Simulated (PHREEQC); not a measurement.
**Metal-bearing waste water**

Make-up at 25 °C: 0.057 mol/kgw MnSO4, 0.034 mol/kgw ZnCl2, 0.011 mol/kgw HCl and 0.0054 mol/kgw Na2SO4. Closed to the air; pH follows from the charge balance.

All values are PHREEQC results (ion-association model, wateq4f.dat), not measurements.

**Question.** Give the saturation index SI = log(IAP/K) of Mirabilite (Na2SO4:10H2O), Halite (NaCl), Goslarite (ZnSO4:7H2O), before anything precipitates. Which could form?

**Answer.** Mirabilite -5.26; Halite -4.98; Goslarite -2.38. All of them are undersaturated. (pH 2.31.)
